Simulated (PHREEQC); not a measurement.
**Brine: speciation**

Solution (20 °C): 44 mmol/kgw CaCl2 and 3.4 mmol/kgw Na2SO4. Closed to the air; pH follows from the charge balance.

Computed with PHREEQC (Pitzer model, pitzer.dat).

Problem. Give the saturation index SI = log(IAP/K) of Halite (NaCl), Gypsum (CaSO4:2H2O), before anything precipitates. Which could form?

Solution. Halite -5.03; Gypsum -0.46. All of them are undersaturated.
